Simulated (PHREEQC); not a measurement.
Model water analysis in mg/L, 25 °C, pH 5.91, pe 2.2:

```tsv
constituent	mg/L
Na	0.122
K	0.00363
Ca	0.177
Mg	0.0743
Cl	0.0261
S(6) as SO4	0.663
Alkalinity as HCO3	0.38
Br	0.000248
Ba	0.00394
Fe(2)	0.0202
N(-3) as NH4	0.00019
```

Cl is adjusted to close the charge balance.
Valence states are taken as typed.

All values are PHREEQC results (ion-association model, wateq4f.dat), not measurements.

```json
[
 {"quantity": "CO2 (mol/kgw)", "before": "2.05e-5", "after": "7.13e-5"},
 {"quantity": "HCO3- (mol/kgw)", "before": "7.46e-6", "after": "2.61e-5"},
 {"quantity": "CaSO4 (mol/kgw)", "before": "5.73e-9", "after": "8.61e-8"},
 {"quantity": "MgSO4 (mol/kgw)", "before": "4.66e-9", "after": "6.99e-8"},
 {"quantity": "FeSO4 (mol/kgw)", "before": "4.18e-10", "after": "6.27e-9"},
 {"quantity": "SI of Barite (BaSO4)", "before": "-2.76", "after": "-1.58"},
 {"quantity": "SI of Siderite (FeCO3)", "before": "-5.11", "after": "-3.98"}
]
```

### Question
Which change was made?
A. pH from 5.91 to 5.5 at the same alkalinity
B. N(-3) from 0.00019 to 0.00038 mg/L
C. all concentrations times 4 at the same typed pH
D. temperature from 25 to 10 °C at the same typed pH

### Answer
C, all concentrations times 4 at the same typed pH

No solid was allowed to form.
